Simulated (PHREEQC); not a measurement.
Part of a PHREEQC output (ion-association model, phreeqc.dat) (species under 1e-09 mol/kgw left out):

```
Initial solution 1.

-----------------------------Solution composition------------------------------

	Elements           Molality       Moles

	Ba                2.006e-05   2.006e-05
	Ca                1.637e-03   1.637e-03
	Cl                1.955e-03   1.955e-03
	Fe(3)             5.022e-05   5.022e-05
	K                 4.764e-05   4.764e-05
	Mg                2.946e-03   2.946e-03
	Na                1.250e-02   1.250e-02
	S(6)              1.074e-02   1.074e-02
	Sr                6.699e-04   6.699e-04
	Zn                6.696e-06   6.696e-06

----------------------------Description of solution----------------------------

                                       pH  =   3.870
                                       pe  =   9.000
    Specific Conductance (µS/cm,  20°C)  = 1927
                        Density (g/cm³)  =   0.99970
                               Volume (L)  =   1.00189
                        Activity of water  =   1.000
                 Ionic strength (mol/kgw)  =   3.203e-02
                       Mass of water (kg)  =   1.000e+00
                 Total alkalinity (eq/kg)  =  -2.633e-04
                       Temperature (°C)  =  20.00
                  Electrical balance (eq)  =  -1.024e-05
 Percent error, 100*(Cat-|An|)/(Cat+|An|)  =  -0.03
                               Iterations  =   8
                                  Total H  = 1.110127e+02
                                  Total O  = 5.554923e+01

----------------------------Distribution of species----------------------------

                                               Log       Log       Log    mole V
   Species          Molality    Activity  Molality  Activity     Gamma  cm³/mol

   H+              1.546e-04   1.349e-04    -3.811    -3.870    -0.059      0.00
   H2O             5.551e+01   9.995e-01     1.744    -0.000     0.000     18.05
Ba            2.006e-05
   BaSO4           1.080e-05   1.088e-05    -4.967    -4.963     0.003     (0)
   Ba+2            9.254e-06   4.764e-06    -5.034    -5.322    -0.288    -12.63
Ca            1.637e-03
   Ca+2            1.159e-03   6.160e-04    -2.936    -3.210    -0.275    -17.80
   CaSO4           4.770e-04   4.805e-04    -3.322    -3.318     0.003      7.30
   CaHSO4+         4.694e-07   3.978e-07    -6.328    -6.400    -0.072     (0)
Cl            1.955e-03
   Cl-             1.955e-03   1.648e-03    -2.709    -2.783    -0.074     18.04
   FeCl+2          1.902e-08   9.985e-09    -7.721    -8.001    -0.280     (0)
   ZnCl+           9.350e-09   7.897e-09    -8.029    -8.103    -0.073    -19.19
Fe(3)         5.022e-05
   Fe(OH)2+        1.981e-05   1.691e-05    -4.703    -4.772    -0.069     (0)
   FeOH+2          1.592e-05   8.357e-06    -4.798    -5.078    -0.280     (0)
   FeSO4+          1.236e-05   1.052e-05    -4.908    -4.978    -0.070     (0)
   Fe(SO4)2-       1.214e-06   1.028e-06    -5.916    -5.988    -0.072     (0)
   Fe+3            8.044e-07   2.357e-07    -6.095    -6.628    -0.533     (0)
   Fe2(OH)2+4      3.281e-08   2.319e-09    -7.484    -8.635    -1.151     (0)
   FeCl+2          1.902e-08   9.985e-09    -7.721    -8.001    -0.280     (0)
   Fe(OH)3         1.284e-08   1.293e-08    -7.892    -7.888     0.003     (0)
   FeHSO4+2        7.413e-09   3.823e-09    -8.130    -8.418    -0.288     (0)
K             4.764e-05
   K+              4.631e-05   3.900e-05    -4.334    -4.409    -0.075      8.96
   KSO4-           1.339e-06   1.143e-06    -5.873    -5.942    -0.069     34.10
Mg            2.946e-03
   Mg+2            1.960e-03   1.059e-03    -2.708    -2.975    -0.267    -21.24
   MgSO4           9.853e-04   9.926e-04    -3.006    -3.003     0.003      5.63
Na            1.250e-02
   Na+             1.223e-02   1.040e-02    -1.912    -1.983    -0.070     -1.55
   NaSO4-          2.695e-04   2.301e-04    -3.569    -3.638    -0.069     15.15
S(6)          1.074e-02
   SO4-2           8.708e-03   4.557e-03    -2.060    -2.341    -0.281     14.33
   MgSO4           9.853e-04   9.926e-04    -3.006    -3.003     0.003      5.63
   CaSO4           4.770e-04   4.805e-04    -3.322    -3.318     0.003      7.30
   NaSO4-          2.695e-04   2.301e-04    -3.569    -3.638    -0.069     15.15
   SrSO4           2.057e-04   2.073e-04    -3.687    -3.683     0.003     24.04
   HSO4-           6.338e-05   5.371e-05    -4.198    -4.270    -0.072     40.04
   FeSO4+          1.236e-05   1.052e-05    -4.908    -4.978    -0.070     (0)
   BaSO4           1.080e-05   1.088e-05    -4.967    -4.963     0.003     (0)
   ZnSO4           2.271e-06   2.288e-06    -5.644    -5.640     0.003     22.58
   KSO4-           1.339e-06   1.143e-06    -5.873    -5.942    -0.069     34.10
   Fe(SO4)2-       1.214e-06   1.028e-06    -5.916    -5.988    -0.072     (0)
   CaHSO4+         4.694e-07   3.978e-07    -6.328    -6.400    -0.072     (0)
   Zn(SO4)2-2      1.709e-07   8.815e-08    -6.767    -7.055    -0.288    -16.86
   FeHSO4+2        7.413e-09   3.823e-09    -8.130    -8.418    -0.288     (0)
Sr            6.699e-04
   Sr+2            4.641e-04   2.476e-04    -3.333    -3.606    -0.273    -17.29
   SrSO4           2.057e-04   2.073e-04    -3.687    -3.683     0.003     24.04
Zn            6.696e-06
   Zn+2            4.244e-06   2.227e-06    -5.372    -5.652    -0.280    -24.62
   ZnSO4           2.271e-06   2.288e-06    -5.644    -5.640     0.003     22.58
   Zn(SO4)2-2      1.709e-07   8.815e-08    -6.767    -7.055    -0.288    -16.86
   ZnCl+           9.350e-09   7.897e-09    -8.029    -8.103    -0.073    -19.19

------------------------------Saturation indices-------------------------------

  Phase               SI** log IAP   log K(293 K,   1 atm)

  Barite            2.23     -7.66   -9.89  BaSO4
  Celestite         0.68     -5.95   -6.63  SrSO4
  Fe(OH)3(a)        0.09      4.98    4.89  Fe(OH)3
  Goethite          5.80      4.98   -0.82  FeOOH
  Gypsum           -0.97     -5.55   -4.58  CaSO4:2H2O
  H2(g)           -25.78    -28.87   -3.09  H2
  H2O(g)           -1.63     -0.00    1.63  H2O
  Halite           -6.33     -4.77    1.57  NaCl
  Hematite         13.59      9.96   -3.62  Fe2O3
  Jarosite-K        3.06     -5.76   -8.82  KFe3(SO4)2(OH)6
  O2(g)           -33.43    -36.29   -2.85  O2
  Sylvite          -8.07     -7.19    0.87  KCl
  Zn(OH)2(e)       -9.41      2.09   11.50  Zn(OH)2

**For a gas, SI = log10(fugacity). Fugacity = pressure * phi / 1 atm.
  For ideal gases, phi = 1.
```

**Question.** What share of the Sr does its main species hold, and what mean charge does dissolved Sr carry?

**Answer.** Sr+2 holds 69 % of the Sr; over all its species the charge per Sr is 1.39.

This is a speciation only: nothing precipitates in the calculation. The solution is supersaturated, for example in Barite, Jarosite-K, so a real one may precipitate; this is no full list. Rows of some solids may be left out of the saturation table.
